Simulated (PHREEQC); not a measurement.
3 mol of Pyrite (FeS2) reacts with 1 kg of water at 25 °C by the database's rate law, with log area 2 (m² per mol), exponents 0.67, 0.5 (O2) and -0.11 (H+). O2 is buffered at 0.21 atm. The system is closed to CO2. Only these solids could form: Hematite.

Base run: PHREEQC, ion-association model, phreeqc.dat. Each further column changes one thing. The table gives pH.

```json
[
 {"time (s)": "1000", "base": "3.49", "surface area ten times larger": "[?]"},
 {"time (s)": "2510", "base": "3.14", "surface area ten times larger": "[?]"},
 {"time (s)": "6310", "base": "2.80", "surface area ten times larger": "1.99"},
 {"time (s)": "15800", "base": "2.47", "surface area ten times larger": "1.68"},
 {"time (s)": "63100", "base": "1.99", "surface area ten times larger": "[?]"},
 {"time (s)": "158000", "base": "1.68", "surface area ten times larger": "[?]"},
 {"time (s)": "398000", "base": "1.37", "surface area ten times larger": "[?]"},
 {"time (s)": "1000000", "base": "1.07", "surface area ten times larger": "[?]"}
]
```

Question: Fill in the missing entries.

Answer: 
- 1000, surface area ten times larger: 2.63
- 2510, surface area ten times larger: 2.30
- 63100, surface area ten times larger: 1.22
- 158000, surface area ten times larger: 0.93
- 398000, surface area ten times larger: 0.69
- 1000000, surface area ten times larger: 0.53

 The ionic strength passes 0.7 mol/kgw, the rough limit of the ion-association models, in part of: surface area ten times larger.
